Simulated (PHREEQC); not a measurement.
PHREEQC input (ion-association model, wateq4f.dat):

```
SOLUTION 1
  temp 25
  units mmol/kgw
  pH 7 charge
  F 2.16
  Na 0.16
  Si 0.41
  S(6) 0.88
END
```

Output (species under 1e-08 mol/kgw left out):

```
Initial solution 1.

-----------------------------Solution composition------------------------------

	Elements           Molality       Moles

	F                 2.160e-03   2.160e-03
	Na                1.600e-04   1.600e-04
	S(6)              8.800e-04   8.800e-04
	Si                4.100e-04   4.100e-04

----------------------------Description of solution----------------------------

                                       pH  =   2.707      Charge balance
                                       pe  =   4.000
                        Activity of water  =   1.000
                 Ionic strength (mol/kgw)  =   3.063e-03
                       Mass of water (kg)  =   1.000e+00
                 Total alkalinity (eq/kg)  =  -3.760e-03
                       Temperature (°C)  =  25.00
                  Electrical balance (eq)  =   2.975e-14
 Percent error, 100*(Cat-|An|)/(Cat+|An|)  =   0.00
                               Iterations  =  12
                                  Total H  = 1.110173e+02
                                  Total O  = 5.551111e+01

----------------------------Distribution of species----------------------------

                                               Log       Log       Log    mole V
   Species          Molality    Activity  Molality  Activity     Gamma  cm³/mol

   H+              2.078e-03   1.965e-03    -2.682    -2.707    -0.024      0.00
   H2O             5.551e+01   9.999e-01     1.744    -0.000     0.000     18.07
F             2.160e-03
   HF              1.282e-03   1.283e-03    -2.892    -2.892     0.000     (0)
   F-              4.628e-04   4.354e-04    -3.335    -3.361    -0.027     (0)
   SiF6-2          6.698e-05   5.278e-05    -4.174    -4.278    -0.103     (0)
   H2F2            4.287e-06   4.290e-06    -5.368    -5.368     0.000     (0)
   HF2-            2.278e-06   2.143e-06    -5.642    -5.669    -0.027     (0)
   NaF             3.760e-08   3.763e-08    -7.425    -7.424     0.000     (0)
Na            1.600e-04
   Na+             1.595e-04   1.502e-04    -3.797    -3.823    -0.026     (0)
   NaSO4-          4.771e-07   4.497e-07    -6.321    -6.347    -0.026     (0)
   NaF             3.760e-08   3.763e-08    -7.425    -7.424     0.000     (0)
S(6)          8.800e-04
   SO4-2           7.583e-04   5.974e-04    -3.120    -3.224    -0.104     (0)
   HSO4-           1.212e-04   1.141e-04    -3.917    -3.943    -0.026     (0)
   NaSO4-          4.771e-07   4.497e-07    -6.321    -6.347    -0.026     (0)
Si            4.100e-04
   H4SiO4          3.430e-04   3.433e-04    -3.465    -3.464     0.000     (0)
   SiF6-2          6.698e-05   5.278e-05    -4.174    -4.278    -0.103     (0)

------------------------------Saturation indices-------------------------------

  Phase               SI** log IAP   log K(298 K,   1 atm)

  Chalcedony        0.09     -3.46   -3.55  SiO2
  Cristobalite      0.12     -3.46   -3.59  SiO2
  H2(g)           -13.41    -16.56   -3.15  H2
  H2O(g)           -1.51     -0.00    1.51  H2O
  Mirabilite       -9.76    -10.87   -1.11  Na2SO4:10H2O
  O2(g)           -56.36    -59.25   -2.89  O2
  Quartz            0.52     -3.46   -3.98  SiO2
  Silicagel        -0.45     -3.46   -3.02  SiO2
  SiO2(a)          -0.75     -3.46   -2.71  SiO2
  Thenardite      -10.69    -10.87   -0.18  Na2SO4

**For a gas, SI = log10(fugacity). Fugacity = pressure * phi / 1 atm.
  For ideal gases, phi = 1.
```

No solid was allowed to form. Saturation is exceeded, for instance for Quartz (slow to form), Chalcedony (slow to form); the values hold only as long as no solid forms. Species that the database lacks are ignored. SiF6-2 is the database's only silicon fluoride. Rows of some solids may be left out of the saturation table. The pe isn't typed and stays at its default of 4, so the indices of metals, sulfur and redox gases mean little.
